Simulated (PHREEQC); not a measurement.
A solution holds 15 mmol/kgw FeCl3, 30 mmol/kgw CaCl2 and 0.31 mmol/kgw FeSO4, at 25 °C. Closed to the air; pH follows from the charge balance.

The numbers come from PHREEQC with the ion-association model, phreeqc.dat.

Task: Give the saturation index SI = log(IAP/K) of Fe(OH)3(a) (Fe(OH)3), Gypsum (CaSO4:2H2O), Hematite (Fe2O3), Goethite (FeOOH), before anything precipitates. Which could form?

Result: Fe(OH)3(a) -1.20; Gypsum -2.09; Hematite +11.39; Goethite +4.69. Supersaturated: Hematite, Goethite. (pH 2.30.)
